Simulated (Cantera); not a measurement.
Charge: 1 mol C2H6, 0.16 mol O2, 12 mol N2.

Points: T (K) = 800, 1000, 1200, 1400, 1600, 1800, 2000, 2200, 2400, 2600, 2800, 3000; P (Pa) = 10, 72, 520, 3700, 27000, 190000, 1.4e+06, 1e+07.

Cantera's Mixture.equilibrate('TP', solver="vcs", rtol=1e-11, max_steps=5000) on the NASA tables stopped like this:

```
ERROR: FAILURE its = 5001!

*******************************************************************************
CanteraError thrown by MultiPhase::equilibrate:
VCS solver failed. Return code: -1
*******************************************************************************
```

What got this run through?

This is not unique; one that fits is The failure is numerical, not chemical. The same input converged with solver="gibbs", rtol=1e-10, max_steps=50000, and the result passed a check of the equilibrium conditions:
```
    800         10  C(gr)
   1000         10  C(gr)
   1200         10  C(gr)
   1400         10  C(gr)
   1600         10  C(gr)
   1800         10  C(gr)
   2000         10  C(gr)
   2200         10  C(gr)
   2400         10  C(gr)
   2600         10  gas only
   2800         10  gas only
   3000         10  gas only
    800         72  C(gr)
   1000         72  C(gr)
   1200         72  C(gr)
   1400         72  C(gr)
   1600         72  C(gr)
   1800         72  C(gr)
   2000         72  C(gr)
   2200         72  C(gr)
   2400         72  C(gr)
   2600         72  C(gr)
   2800         72  gas only
   3000         72  gas only
    800        520  C(gr)
   1000        520  C(gr)
   1200        520  C(gr)
   1400        520  C(gr)
   1600        520  C(gr)
   1800        520  C(gr)
   2000        520  C(gr)
   2200        520  C(gr)
   2400        520  C(gr)
   2600        520  C(gr)
   2800        520  C(gr)
   3000        520  gas only
    800       3700  C(gr)
   1000       3700  C(gr)
   1200       3700  C(gr)
   1400       3700  C(gr)
   1600       3700  C(gr)
   1800       3700  C(gr)
   2000       3700  C(gr)
   2200       3700  C(gr)
   2400       3700  C(gr)
   2600       3700  C(gr)
   2800       3700  C(gr)
   3000       3700  gas only
    800    2.7e+04  C(gr)
   1000    2.7e+04  C(gr)
   1200    2.7e+04  C(gr)
   1400    2.7e+04  C(gr)
   1600    2.7e+04  C(gr)
   1800    2.7e+04  C(gr)
   2000    2.7e+04  C(gr)
   2200    2.7e+04  C(gr)
   2400    2.7e+04  C(gr)
   2600    2.7e+04  C(gr)
   2800    2.7e+04  C(gr)
   3000    2.7e+04  C(gr)
    800    1.9e+05  C(gr)
   1000    1.9e+05  C(gr)
   1200    1.9e+05  C(gr)
   1400    1.9e+05  C(gr)
   1600    1.9e+05  C(gr)
   1800    1.9e+05  C(gr)
   2000    1.9e+05  C(gr)
   2200    1.9e+05  C(gr)
   2400    1.9e+05  C(gr)
   2600    1.9e+05  C(gr)
   2800    1.9e+05  C(gr)
   3000    1.9e+05  C(gr)
    800    1.4e+06  C(gr)
   1000    1.4e+06  C(gr)
   1200    1.4e+06  C(gr)
   1400    1.4e+06  C(gr)
   1600    1.4e+06  C(gr)
   1800    1.4e+06  C(gr)
   2000    1.4e+06  C(gr)
   2200    1.4e+06  C(gr)
   2400    1.4e+06  C(gr)
   2600    1.4e+06  C(gr)
   2800    1.4e+06  C(gr)
   3000    1.4e+06  C(gr)
    800      1e+07  C(gr)
   1000      1e+07  C(gr)
   1200      1e+07  C(gr)
   1400      1e+07  C(gr)
   1600      1e+07  C(gr)
   1800      1e+07  C(gr)
   2000      1e+07  C(gr)
   2200      1e+07  C(gr)
   2400      1e+07  C(gr)
   2600      1e+07  C(gr)
   2800      1e+07  C(gr)
   3000      1e+07  C(gr)
```

The gas is ideal and each condensed phase is pure. The ideal-gas law is rough above about 30 bar.
